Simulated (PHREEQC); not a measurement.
PHREEQC input (ion-association model, phreeqc.dat):

```
SOLUTION 1
  temp 10
  units mmol/kgw
  pH 7 charge
  F 17.9
  N(-3) 2.9
END
```

Output (species under 1e-10 mol/kgw left out):

```
Initial solution 1.

-----------------------------Solution composition------------------------------

	Elements           Molality       Moles

	F                 1.790e-02   1.790e-02
	N(-3)             2.900e-03   2.900e-03

----------------------------Description of solution----------------------------

                                       pH  =   2.645      Charge balance
                                       pe  =   4.000
    Specific Conductance (µS/cm,  10°C)  = 869
                        Density (g/cm³)  =   0.99992
                               Volume (L)  =   1.00049
                        Activity of water  =   1.000
                 Ionic strength (mol/kgw)  =   5.325e-03
                       Mass of water (kg)  =   1.000e+00
                 Total alkalinity (eq/kg)  =  -1.500e-02
                       Temperature (°C)  =  10.00
                  Electrical balance (eq)  =  -1.059e-13
 Percent error, 100*(Cat-|An|)/(Cat+|An|)  =  -0.00
                               Iterations  =   7
                                  Total H  = 1.110390e+02
                                  Total O  = 5.550622e+01

----------------------------Distribution of species----------------------------

                                               Log       Log       Log    mole V
   Species          Molality    Activity  Molality  Activity     Gamma  cm³/mol

   H+              2.425e-03   2.264e-03    -2.615    -2.645    -0.030      0.00
   H2O             5.551e+01   9.996e-01     1.744    -0.000     0.000     18.02
F             1.790e-02
   HF              1.236e-02   1.238e-02    -1.908    -1.907     0.001     11.64
   F-              5.115e-03   4.735e-03    -2.291    -2.325    -0.034     -1.65
   HF2-            2.098e-04   1.945e-04    -3.678    -3.711    -0.033     21.12
N(-3)         2.900e-03
   NH4+            2.900e-03   2.680e-03    -2.538    -2.572    -0.034     17.32
   NH3             2.203e-10   2.206e-10    -9.657    -9.656     0.001     23.51

------------------------------Saturation indices-------------------------------

  Phase               SI** log IAP   log K(283 K,   1 atm)

  H2(g)           -13.32    -16.37   -3.05  H2
  H2O(g)           -1.91     -0.00    1.91  H2O
  NH3(g)          -11.78     -9.66    2.13  NH3
  O2(g)           -61.97    -64.73   -2.77  O2

**For a gas, SI = log10(fugacity). Fugacity = pressure * phi / 1 atm.
  For ideal gases, phi = 1.
```

Precipitation was switched off in this run. At this temperature some constants are extrapolated from 25 °C, and those without enthalpy data are left unchanged. Rows of some solids may be left out of the saturation table. The pe isn't typed and stays at its default of 4, so the indices of metals, sulfur and redox gases mean little. Solids whose constants lack an enthalpy keep their 25 °C log K in the table.
